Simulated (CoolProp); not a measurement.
A simple Rankine cycle with acetone: condensing at 305.15 K, boiler at 0.272 MPa, turbine inlet 401.4 K, turbine efficiency 0.65, pump efficiency 0.7, no recuperator. Each further row changes one setting.

Computed with CoolProp (reference Helmholtz-energy equation of state, Lemmon 2006). It is a short technical equation, of lower accuracy than the large ones.

```tsv
case	thermal efficiency (%)	net work (kJ/kg)	heat in (kJ/kg)	turbine exit temperature (K)	volume ratio over the turbine
as stated	…	61.5	659	…	…
turbine inlet 421.4 K	9.4	65.4	694	374.3	…
condensing temperature 297.15 K	10.6	71.5	…	346.5	8.37
boiler pressure 0.19 MPa	7.7	51.4	…	363.6	…
turbine efficiency 0.55	7.9	52.0	659	…	6.20
```

Q: Some entries are withheld; supply them.

A: 
- as stated, thermal efficiency (%): 9.3
- as stated, turbine exit temperature (K): 353.9
- as stated, volume ratio over the turbine: 6.09
- turbine inlet 421.4 K, volume ratio over the turbine: 6.08
- condensing temperature 297.15 K, heat in (kJ/kg): 677
- boiler pressure 0.19 MPa, heat in (kJ/kg): 664
- boiler pressure 0.19 MPa, volume ratio over the turbine: 4.29
- turbine efficiency 0.55, turbine exit temperature (K): 360.3
